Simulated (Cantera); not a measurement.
Charge: 1 mol Si, 0.011 mol O2, a varied amount of H2, held at 6.15 Torr.

Method: chemical equilibrium by Gibbs-energy minimisation in Cantera with the NASA 1993 tables (ideal gas, pure condensed phases). Candidate condensed phases: H2O, Si, SiO2; 18 gas species. Mutual solubility and eutectic melting of coexisting phases are not modelled. The tables hold silica as quartz up to 1696 K and as liquid above; real silica turns to tridymite and cristobalite and melts near 1996 K. Equilibrium is a limit: real reactors are often held back by kinetics, nucleation or transport.

Stable condensed phases, one row left out:

```
T in °C \ n(H2) in mol
          39  48  58  70  85 100 130 150 190 230 280 330
   1927    A   A   A   A   A   A   A   A   A   A   A   A
   1827    B   B   A   A   A   A   A   A   A   A   A   A
   1727    B   B   B   B   B   B   B   B   A   A   A   A
   1627    B   B   B   B   B   B   B   B   B   B   B   B
   1527    B   B   B   B   B   B   B   B   B   B   B   B
   1427    B   B   B   B   B   B   B   B   B   B   B   B
   1327    B   B   B   B   B   B   B   B   B   B   B   B
   1227    B   B   B   B   B   B   B   B   B   B   B   B
   1127    B   B   B   B   B   B   B   B   B   B   B   B
   1027    B   B   B   B   B   B   B   B   B   B   B   B
    827    C   C   C   C   C   C   C   C   C   C   C   C
    727    C   C   C   C   C   C   C   C   C   C   C   C
    627    C   C   C   C   C   C   C   C   C   C   C   C
```

A: gas only; B: Si; C: Si + SiO2.

Give the row for 927 °C.

39: Si + SiO2; 48: Si + SiO2; 58: Si + SiO2; 70: Si + SiO2; 85: Si + SiO2; 100: Si + SiO2; 130: Si + SiO2; 150: Si + SiO2; 190: Si + SiO2; 230: Si + SiO2; 280: Si + SiO2; 330: Si + SiO2.
